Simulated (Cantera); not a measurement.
**Adiabatic ignition**

An adiabatic, constant-volume homogeneous reactor starts with 7.75 % C2H4, 19.4 % O2, 72.9 % N2, equivalence ratio 1.2, at 1150 K and 10.0 bar.

Computed with Cantera and GRI-Mech 3.0 (53 species, 325 reactions). GRI-Mech 3.0 was tuned for natural gas; its chemistry of ethylene as a main component is partial and can be far from experiment. Above 3000 K some thermodynamic fits are extrapolated.

```tsv
t (s)	T (K)	P (bar)	x C2H4	x O2	x C2H2	x OH	x CH2CO	x CH2O	x HCN
1.00e-6	1150	10.0	0.0775	0.194	3.41e-10	<1e-12	<1e-12	<1e-12	<1e-12
2.55e-6	1150	10.0	0.0775	0.194	8.70e-10	<1e-12	<1e-12	<1e-12	<1e-12
6.52e-6	1150	10.0	0.0775	0.194	2.22e-9	<1e-12	<1e-12	<1e-12	<1e-12
1.66e-5	1150	10.0	0.0775	0.194	5.67e-9	<1e-12	2.98e-12	2.90e-12	<1e-12
4.25e-5	1150	10.0	0.0775	0.194	1.45e-8	<1e-12	1.04e-11	1.03e-11	<1e-12
0.000108	1150	10.0	0.0775	0.194	3.70e-8	<1e-12	4.02e-11	4.07e-11	<1e-12
0.000277	1150	10.0	0.0775	0.194	9.44e-8	<1e-12	1.65e-10	1.69e-10	<1e-12
0.000707	1150	10.00	0.0775	0.194	2.41e-7	<1e-12	8.69e-10	8.85e-10	<1e-12
0.00181	1150	10.00	0.0775	0.194	6.16e-7	2.39e-12	1.48e-8	1.49e-8	<1e-12
0.00461	3167	29.3	<1e-12	0.00677	<1e-12	0.0146	<1e-12	1.97e-8	1.01e-7
0.0118	3167	29.3	<1e-12	0.00677	<1e-12	0.0146	<1e-12	1.97e-8	1.01e-7
0.0300	3167	29.3	<1e-12	0.00677	<1e-12	0.0146	<1e-12	1.97e-8	1.01e-7
0.0767	3167	29.3	<1e-12	0.00677	<1e-12	0.0146	<1e-12	1.97e-8	1.01e-7
0.196	3167	29.3	<1e-12	0.00677	<1e-12	0.0146	<1e-12	1.97e-8	1.01e-7
0.500	3167	29.3	<1e-12	0.00677	<1e-12	0.0146	<1e-12	1.97e-8	1.01e-7
```
x: mole fraction; the columns are a selection and need not sum to one.

```yaml
time_of_steepest_temperature_rise: 3.29 ms
temperature at 0.500 s: 3167 K
equilibrium_temperature: 3167 K
x(C2H4) at 0.500 s: <1e-12 (gas-phase equilibrium <1e-12)
x(O2) at 0.500 s: 0.00677 (gas-phase equilibrium 0.00677)
x(C2H2) at 0.500 s: <1e-12 (gas-phase equilibrium <1e-12)
```
